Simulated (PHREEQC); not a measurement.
PHREEQC input (ion-association model, phreeqc.dat):

```
SOLUTION 1
  temp 11
  units mol/kgw
  pH 7 charge
  F 0.027
  N(-3) 0.0094
  Si 0.0041
  B 0.12
  Cl 0.017
END
```

Output (species under 1e-10 mol/kgw left out):

```
Initial solution 1.

-----------------------------Solution composition------------------------------

	Elements           Molality       Moles

	B                 1.200e-01   1.200e-01
	Cl                1.700e-02   1.700e-02
	F                 2.700e-02   2.700e-02
	N(-3)             9.400e-03   9.400e-03
	Si                4.100e-03   4.100e-03

----------------------------Description of solution----------------------------

                                       pH  =   1.881      Charge balance
                                       pe  =   4.000
    Specific Conductance (µS/cm,  11°C)  = 4560
                        Density (g/cm³)  =   1.00337
                               Volume (L)  =   1.00541
                        Activity of water  =   0.997
                 Ionic strength (mol/kgw)  =   2.489e-02
                       Mass of water (kg)  =   1.000e+00
                 Total alkalinity (eq/kg)  =  -3.460e-02
                       Temperature (°C)  =  11.00
                  Electrical balance (eq)  =  -2.858e-11
 Percent error, 100*(Cat-|An|)/(Cat+|An|)  =  -0.00
                               Iterations  =   8
                                  Total H  = 1.114244e+02
                                  Total O  = 5.586429e+01

----------------------------Distribution of species----------------------------

                                               Log       Log       Log    mole V
   Species          Molality    Activity  Molality  Activity     Gamma  cm³/mol

   H+              1.488e-02   1.315e-02    -1.827    -1.881    -0.054      0.00
   H2O             5.551e+01   9.972e-01     1.744    -0.001     0.000     18.02
B             1.200e-01
   H3BO3           1.140e-01   1.147e-01    -0.943    -0.940     0.002     37.93
   BF4-            4.519e-03   3.898e-03    -2.345    -2.409    -0.064     (0)
   BF3OH-          9.130e-04   7.875e-04    -3.040    -3.104    -0.064     (0)
   BF2(OH)2-       5.340e-04   4.606e-04    -3.272    -3.337    -0.064     (0)
   BF(OH)3-        4.102e-06   3.538e-06    -5.387    -5.451    -0.064     (0)
   H2BO3-          4.450e-09   3.839e-09    -8.352    -8.416    -0.064     (0)
Cl            1.700e-02
   Cl-             1.700e-02   1.461e-02    -1.770    -1.835    -0.066     17.54
F             2.700e-02
   BF4-            4.519e-03   3.898e-03    -2.345    -2.409    -0.064     (0)
   HF              1.388e-03   1.396e-03    -2.858    -2.855     0.002     11.71
   BF3OH-          9.130e-04   7.875e-04    -3.040    -3.104    -0.064     (0)
   SiF6-2          6.032e-04   3.390e-04    -3.220    -3.470    -0.250     41.73
   BF2(OH)2-       5.340e-04   4.606e-04    -3.272    -3.337    -0.064     (0)
   F-              1.054e-04   9.038e-05    -3.977    -4.044    -0.067     -1.54
   BF(OH)3-        4.102e-06   3.538e-06    -5.387    -5.451    -0.064     (0)
   HF2-            4.908e-07   4.233e-07    -6.309    -6.373    -0.064     21.28
N(-3)         9.400e-03
   NH4+            9.400e-03   8.006e-03    -2.027    -2.097    -0.070     17.45
   NH3             1.220e-10   1.227e-10    -9.914    -9.911     0.002     23.59
Si            4.100e-03
   H4SiO4          3.497e-03   3.517e-03    -2.456    -2.454     0.002     53.53
   SiF6-2          6.032e-04   3.390e-04    -3.220    -3.470    -0.250     41.73

------------------------------Saturation indices-------------------------------

  Phase               SI** log IAP   log K(284 K,   1 atm)

  Chalcedony        1.27     -2.45   -3.72  SiO2
  H2(g)           -11.79    -14.85   -3.06  H2
  H2O(g)           -1.88     -0.00    1.88  H2O
  NH3(g)          -12.02     -9.91    2.10  NH3
  O2(g)           -64.65    -67.43   -2.78  O2
  Quartz            1.75     -2.45   -4.20  SiO2
  SiO2(a)           0.38     -2.45   -2.83  SiO2

**For a gas, SI = log10(fugacity). Fugacity = pressure * phi / 1 atm.
  For ideal gases, phi = 1.
```

Precipitation was switched off in this run. Saturation is exceeded, for instance for SiO2(a), Quartz (slow to form); the values hold only as long as no solid forms. Complexes and solids missing from the database can't appear. Away from 25 °C the constants follow the database's enthalpies or fits; those with neither stay at their 25 °C values. SiF6-2 is the database's only silicon fluoride. Real BF4- forms and hydrolyses slowly; the run takes it at equilibrium. Rows of some solids may be left out of the saturation table. The pe isn't typed and stays at its default of 4, so the indices of metals, sulfur and redox gases mean little. The printed conductance leaves out ions that have no diffusion coefficient in the database. Solids whose constants lack an enthalpy keep their 25 °C log K in the table.
